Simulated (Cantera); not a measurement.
Cantera with NASA thermochemical tables; ideal gases at 1 bar, condensed phases pure. Values are per mole of reaction as written; species without (g) are pure solids or liquids, kept so even where they would boil at 1 bar. VN, VO: taken at fixed stoichiometry.

4 VO + 3 H2(g) + 2 NO2(g) → 4 VO2(g) + 2 NH3(g), with ΔH° = 636.1 kJ and ΔS° = 417.4 J/K at 300 K.

**Question.** How far is the shortcut ΔG° ≈ ΔH°(300 K) − T·ΔS°(300 K) from the full temperature-dependent value at 398, 598, 798, 998, 1198, 1398, 1598, 1798, 1998, 2198 K?

**Answer.** 
```json
[
 {"T (K)": "398", "shortcut (kJ)": "470.0", "full (kJ)": "471.4", "difference (kJ)": "-1.4", "difference in log10 K": "0.19", "condensed phases": "VO(s)"},
 {"T (K)": "598", "shortcut (kJ)": "386.6", "full (kJ)": "397.8", "difference (kJ)": "-11.2", "difference in log10 K": "0.98", "condensed phases": "VO(s)"},
 {"T (K)": "798", "shortcut (kJ)": "303.1", "full (kJ)": "330.6", "difference (kJ)": "-27.6", "difference in log10 K": "1.80", "condensed phases": "VO(s)"},
 {"T (K)": "998", "shortcut (kJ)": "219.6", "full (kJ)": "268.5", "difference (kJ)": "-48.9", "difference in log10 K": "2.56", "condensed phases": "VO(s)"},
 {"T (K)": "1198", "shortcut (kJ)": "136.1", "full (kJ)": "210.5", "difference (kJ)": "-74.3", "difference in log10 K": "3.24", "condensed phases": "VO(s)"},
 {"T (K)": "1398", "shortcut (kJ)": "52.7", "full (kJ)": "156.2", "difference (kJ)": "-103.5", "difference in log10 K": "3.87", "condensed phases": "VO(s)"},
 {"T (K)": "1598", "shortcut (kJ)": "-30.8", "full (kJ)": "105.3", "difference (kJ)": "-136.1", "difference in log10 K": "4.45", "condensed phases": "VO(s)"},
 {"T (K)": "1798", "shortcut (kJ)": "-114.3", "full (kJ)": "57.6", "difference (kJ)": "-171.9", "difference in log10 K": "4.99", "condensed phases": "VO(s)"},
 {"T (K)": "1998", "shortcut (kJ)": "-197.8", "full (kJ)": "12.9", "difference (kJ)": "-210.7", "difference in log10 K": "5.51", "condensed phases": "VO(s)"},
 {"T (K)": "2198", "shortcut (kJ)": "-281.2", "full (kJ)": "-14.8", "difference (kJ)": "-266.5", "difference in log10 K": "6.33", "condensed phases": "VO(l)"}
]
```
The shortcut ignores heat capacities and the phase changes listed.
